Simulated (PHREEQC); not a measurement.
Predominance of Mn at 25 °C: total Mn 0.0003 mol/kgw, in an inert sodium salt; pH is set by adding NaOH or an inert acid, and the ionic strength runs from 0.0025 to 0.14 mol/kgw over the map. No CO2 enters from the air. The second axis is pe, inside the stability field of water, with full redox equilibrium. Only these solids could form: Pyrochroite, Pyrolusite, Manganite, Hausmannite, Bixbyite.  Each point names the form that holds most of the Mn.

All values are PHREEQC results (ion-association model, wateq4f.dat), not measurements.

Task: Which form predominates at each of these points? (1) pH 10, pe 8 (Eh 0.47 V); (2) pH 11, pe -1 (Eh -0.06 V); (3) pH 11, pe -6 (Eh -0.35 V); (4) pH 12, pe 6 (Eh 0.35 V).

Result: (1) Pyrolusite (solid); (2) Hausmannite (solid); (3) Pyrochroite (solid); (4) Pyrolusite (solid).

Phases and species missing from the database can't appear, and slow reactions may keep a real system off this map.
